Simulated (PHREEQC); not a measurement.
Model water analysis in mmol/kgw, 25 °C, pH 4.06:

```
constituent  mmol/kgw
-----------  --------
Na               86.2
K                2.15
Ca               7.65
Mg               2.54
Cl               42.2
S(6)             32.2
Si              0.204
Ba               0.02
```

Cl is adjusted to close the charge balance.
Valence states are taken as typed.

All values are PHREEQC results (Pitzer model, pitzer.dat), not measurements.

Precipitation was switched off in this run.

Predict the specific conductance, osmotic coefficient, density.

specific conductance 10500 µS/cm; osmotic coefficient 0.853; density 1.003 g/cm³.

The solution is supersaturated, for example in Barite, so a real one may precipitate; this is no full list.
